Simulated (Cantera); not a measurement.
A Cantera script and its output.

```python
import numpy as np
import cantera as ct

gas = ct.Solution("gri30.yaml")
gas.TPX = 1375, 100000, {'C2H4': 0.0069, 'O2': 0.0084, 'N2': 1}
inlet = ct.Reservoir(gas, clone=True)

reactor = ct.IdealGasConstPressureReactor(gas, energy="off", clone=False)
exhaust = ct.Reservoir(gas, clone=True)
tau = [6.1, 1, 0.17, 0.027, 0.0045, 0.00074, 0.00012][0]
for a, b in ((inlet, reactor), (reactor, exhaust)):
    ct.MassFlowController(a, b, mdot=lambda t: reactor.mass / tau)
net = ct.ReactorNet([reactor])
show = ['C2H4', 'O2', 'CH4', 'C2H', 'CH3', 'HCO']

rows = []
print(f"{'tau/s':>10s}{'T/K':>9s}" + "".join(f"{s:>11s}" for s in show))
for tau in [6.1, 1, 0.17, 0.027, 0.0045, 0.00074, 0.00012]:
    net.initial_time = 0.0
    net.advance(30 * tau)
    before = gas.X
    net.advance(40 * tau)
    drift = np.max(np.abs(gas.X - before) / (gas.X + 1e-9))
    rows.append([gas.T, *gas[show].X, drift])
    print(f"{tau:10.3e}{gas.T:9.1f}" + "".join(f"{x:11.3e}" for x in gas[show].X))
```

Result:

```
     tau/s      T/K       C2H4         O2        CH4        C2H        CH3        HCO
 6.100e+00   1375.0  6.032e-05  1.105e-04  4.185e-04  9.549e-10  4.127e-06  1.191e-10
 1.000e+00   1375.0  1.207e-04  2.375e-04  3.360e-04  2.642e-09  8.173e-06  6.155e-10
 1.700e-01   1375.0  2.431e-04  4.837e-04  2.990e-04  6.970e-09  1.605e-05  3.771e-09
 2.700e-02   1375.0  5.207e-04  1.006e-03  3.071e-04  1.773e-08  3.158e-05  2.788e-08
 4.500e-03   1375.0  1.141e-03  2.075e-03  3.409e-04  4.027e-08  5.891e-05  1.871e-07
 7.400e-04   1375.0  2.531e-03  4.132e-03  3.109e-04  7.833e-08  1.001e-04  9.450e-07
 1.200e-04   1375.0  4.815e-03  6.728e-03  1.265e-04  7.549e-08  1.205e-04  2.415e-06
```

Detailed kinetics in Cantera: GRI-Mech 3.0 (53 species, 325 reactions). GRI-Mech 3.0 was tuned for natural gas; its chemistry of ethylene as a main component is partial and can be far from experiment.
